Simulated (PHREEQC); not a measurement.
PHREEQC input (ion-association model, wateq4f.dat):

```
SOLUTION_MASTER_SPECIES
  Tma  Tma+  0  Tma  74.145  # tetramethylammonium, taken as a free cation
SOLUTION_SPECIES
  Tma+ = Tma+
    -log_k 0
    -gamma 4.0 0
SOLUTION 1
  temp 45
  units mmol/kgw
  pH 7 charge
  F 21.7
  Tma 17
  C(4) 0.2
  Na 0.2
END
```

Output:

```
Initial solution 1.

-----------------------------Solution composition------------------------------

	Elements           Molality       Moles

	C(4)              2.000e-04   2.000e-04
	F                 2.170e-02   2.170e-02
	Na                2.000e-04   2.000e-04
	Tma               1.700e-02   1.700e-02

----------------------------Description of solution----------------------------

                                       pH  =   3.903      Charge balance
                                       pe  =   4.000
                        Activity of water  =   0.999
                 Ionic strength (mol/kgw)  =   1.734e-02
                       Mass of water (kg)  =   1.000e+00
                 Total alkalinity (eq/kg)  =  -4.500e-03
                       Total CO2 (mol/kg)  =   2.000e-04
                       Temperature (°C)  =  45.00
                  Electrical balance (eq)  =   3.469e-18
 Percent error, 100*(Cat-|An|)/(Cat+|An|)  =   0.00
                               Iterations  =   8
                                  Total H  = 1.110169e+02
                                  Total O  = 5.550662e+01

----------------------------Distribution of species----------------------------

                                               Log       Log       Log    mole V
   Species          Molality    Activity  Molality  Activity     Gamma  cm³/mol

   H+              1.403e-04   1.250e-04    -3.853    -3.903    -0.050      0.00
   OH-             3.609e-10   3.140e-10    -9.443    -9.503    -0.060     (0)
   H2O             5.551e+01   9.993e-01     1.744    -0.000     0.000     18.19
C(4)          2.000e-04
   CO2             1.991e-04   1.999e-04    -3.701    -3.699     0.002     (0)
   HCO3-           9.341e-07   8.204e-07    -6.030    -6.086    -0.056     (0)
   NaHCO3          7.981e-11   8.013e-11   -10.098   -10.096     0.002     (0)
   CO3-2           7.026e-13   4.180e-13   -12.153   -12.379    -0.226     (0)
   NaCO3-          3.962e-15   3.479e-15   -14.402   -14.459    -0.056     (0)
F             2.170e-02
   F-              1.704e-02   1.483e-02    -1.768    -1.829    -0.060     (0)
   HF              4.026e-03   4.042e-03    -2.395    -2.393     0.002     (0)
   HF2-            2.947e-04   2.564e-04    -3.531    -3.591    -0.060     (0)
   H2F2            2.007e-05   2.015e-05    -4.697    -4.696     0.002     (0)
   NaF             1.476e-06   1.482e-06    -5.831    -5.829     0.002     (0)
H(0)          1.829e-19
   H2              9.147e-20   9.183e-20   -19.039   -19.037     0.002     (0)
Na            2.000e-04
   Na+             1.985e-04   1.737e-04    -3.702    -3.760    -0.058     (0)
   NaF             1.476e-06   1.482e-06    -5.831    -5.829     0.002     (0)
   NaHCO3          7.981e-11   8.013e-11   -10.098   -10.096     0.002     (0)
   NaCO3-          3.962e-15   3.479e-15   -14.402   -14.459    -0.056     (0)
O(0)          0.000e+00
   O2              0.000e+00   0.000e+00   -48.260   -48.258     0.002     (0)
Tma           1.700e-02
   Tma+            1.700e-02   1.483e-02    -1.770    -1.829    -0.059     (0)

------------------------------Saturation indices-------------------------------

  Phase               SI** log IAP   log K(318 K,   1 atm)

  CO2(g)           -2.03     -3.70   -1.67  CO2
  H2(g)           -15.81    -19.04   -3.23  H2
  H2O(g)           -1.03     -0.00    1.03  H2O
  Nahcolite        -9.47     -9.85   -0.38  NaHCO3
  Natron          -19.32    -19.90   -0.59  Na2CO3:10H2O
  O2(g)           -45.25    -48.26   -3.01  O2
  Thermonatrite   -19.90    -19.90   -0.00  Na2CO3:H2O
  Trona           -28.12    -29.75   -1.62  NaHCO3:Na2CO3:2H2O

**For a gas, SI = log10(fugacity). Fugacity = pressure * phi / 1 atm.
  For ideal gases, phi = 1.
```

No solid was allowed to form. Complexes and solids missing from the database can't appear. (CH3)4N+ isn't in the database: it is added as a free cation with an ion size of 4 Å. Constants without temperature data keep their 25 °C values here. Rows of some solids may be left out of the saturation table. The pe isn't typed and stays at its default of 4, so the indices of metals, sulfur and redox gases mean little. Solids whose constants lack an enthalpy keep their 25 °C log K in the table.
